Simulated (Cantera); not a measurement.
**Reactions in the system C-Cl-H**

Standard-state values (1 bar) from the NASA 1993 polynomials, evaluated with Cantera. Values are per mole of reaction as written; species without (g) are pure solids or liquids, kept so even where they would boil at 1 bar.

4 CH3(g) + 2 HCl(g) → CH2Cl2(g) + 3 CH4(g)

```csv
T (K),ΔH° (kJ),ΔS° (J/K),ΔG° (kJ),log10 K
1425,-728.5,-345.6,-236.0,8.65
1500,-726.7,-344.4,-210.1,7.32
1575,-724.7,-343.1,-184.3,6.11
1650,-722.5,-341.7,-158.7,5.02
1725,-720.3,-340.4,-133.1,4.03
1800,-717.8,-339.0,-107.6,3.12
1875,-715.3,-337.6,-82.2,2.29
1950,-712.7,-336.3,-57.0,1.53
```

C3H8(g) + 9 Cl(g) → 3 CHCl3(g) + 5 H(g)

| T (K) | ΔH° (kJ) | ΔS° (J/K) | ΔG° (kJ) | log10 K |
|---|---|---|---|---|
| 1425 | -183.9 | -260.9 | 187.9 | -6.89 |
| 1500 | -183.4 | -260.6 | 207.5 | -7.22 |
| 1575 | -183.0 | -260.3 | 227.0 | -7.53 |
| 1650 | -182.6 | -260.1 | 246.5 | -7.80 |
| 1725 | -182.3 | -259.9 | 266.0 | -8.05 |
| 1800 | -182.1 | -259.8 | 285.5 | -8.28 |
| 1875 | -181.9 | -259.7 | 305.0 | -8.50 |
| 1950 | -181.8 | -259.6 | 324.4 | -8.69 |

3 C2H2(g) → C6H6(g)

```tsv
T (K)	ΔH° (kJ)	ΔS° (J/K)	ΔG° (kJ)	log10 K
1425	-607.7	-355.4	-101.3	3.71
1500	-606.7	-354.7	-74.6	2.60
1575	-605.7	-354.1	-48.1	1.59
1650	-604.7	-353.4	-21.5	0.68
1725	-603.6	-352.8	5.0	-0.15
1800	-602.5	-352.2	31.4	-0.91
1875	-601.4	-351.6	57.8	-1.61
1950	-600.3	-351.0	84.1	-2.25
```

8 CH3Cl(g) → 3 C2H4(g) + 2 CCl4(g) + 6 H2(g)

```json
[
 {"T (K)": "1425", "ΔH° (kJ)": "696.7", "ΔS° (J/K)": "320.2", "ΔG° (kJ)": "240.4", "log10 K": "-8.81"},
 {"T (K)": "1500", "ΔH° (kJ)": "697.7", "ΔS° (J/K)": "320.9", "ΔG° (kJ)": "216.3", "log10 K": "-7.53"},
 {"T (K)": "1575", "ΔH° (kJ)": "698.5", "ΔS° (J/K)": "321.4", "ΔG° (kJ)": "192.2", "log10 K": "-6.37"},
 {"T (K)": "1650", "ΔH° (kJ)": "699.0", "ΔS° (J/K)": "321.8", "ΔG° (kJ)": "168.1", "log10 K": "-5.32"},
 {"T (K)": "1725", "ΔH° (kJ)": "699.4", "ΔS° (J/K)": "322.0", "ΔG° (kJ)": "144.0", "log10 K": "-4.36"},
 {"T (K)": "1800", "ΔH° (kJ)": "699.6", "ΔS° (J/K)": "322.1", "ΔG° (kJ)": "119.8", "log10 K": "-3.48"},
 {"T (K)": "1875", "ΔH° (kJ)": "699.6", "ΔS° (J/K)": "322.1", "ΔG° (kJ)": "95.6", "log10 K": "-2.66"},
 {"T (K)": "1950", "ΔH° (kJ)": "699.5", "ΔS° (J/K)": "322.0", "ΔG° (kJ)": "71.5", "log10 K": "-1.92"}
]
```
